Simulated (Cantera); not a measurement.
Feed: 1 mol CH4, 0.49 mol CO2, 0.17 mol N2, held at 5.03 Torr.

Equilibrium computed with Cantera from the NASA thermochemical tables; the gas is ideal and each condensed phase is pure. Candidate condensed phases: C, C6H6, C7H8, C8H18, H2O; 136 gas species. Rates play no part. All values below are at 1348 K.

Base state: H2 0.635, CO 0.311, N2 0.0539, HCN 5.92e-5, H 2.25e-5, CH4 1.58e-5 (mole fractions); condensed: C(graphite).

Task: What changes in the equilibrium state with this change: CO2 from 0.49 to 4.4 mol?

Result: 
```json
[
 {"species": "CO", "before": "0.311", "after": "0.418"},
 {"species": "CO2", "before": "1.93e-6", "after": "0.296"},
 {"species": "H2O", "before": "7.72e-6", "after": "0.153"},
 {"species": "H2", "before": "0.635", "after": "0.111"},
 {"species": "N2", "before": "0.0539", "after": "0.0225"},
 {"species": "HCN", "before": "5.92e-5", "after": "<1e-9"},
 {"species": "CH4", "before": "1.58e-5", "after": "<1e-9"},
 {"species": "H", "before": "2.25e-5", "after": "9.41e-6"},
 {"species": "C(graphite), mol", "before": "0.510", "after": "0"}
]
```
